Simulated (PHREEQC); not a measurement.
Predominance of Mn at 25 °C: total Mn 5e-06 mol/kgw, in an inert sodium salt; pH is set by adding NaOH or an inert acid, and the ionic strength runs from 0.010 to 0.15 mol/kgw over the map. No CO2 enters from the air. The second axis is pe, inside the stability field of water, with full redox equilibrium. Only these solids could form: Pyrochroite, Pyrolusite, Manganite, Hausmannite, Bixbyite.  Each point names the form that holds most of the Mn.

Equilibrium calculation in PHREEQC: ion-association model, wateq4f.dat.

**Question.** At pe = -9, how does the predominant form change with pH (grid from 10 to 13, step 1)?

**Answer.** Mn+2 at pH 10; Pyrochroite (solid) at pH 11 to 13.

**Question.** At pe = 7, how does the predominant form change with pH (grid from 1 to 13, step 1)?

**Answer.** Mn+2 at pH 1 to 7; Bixbyite (solid) at pH 8 to 9; Pyrolusite (solid) at pH 10 to 13.

Phases and species missing from the database can't appear, and slow reactions may keep a real system off this map.
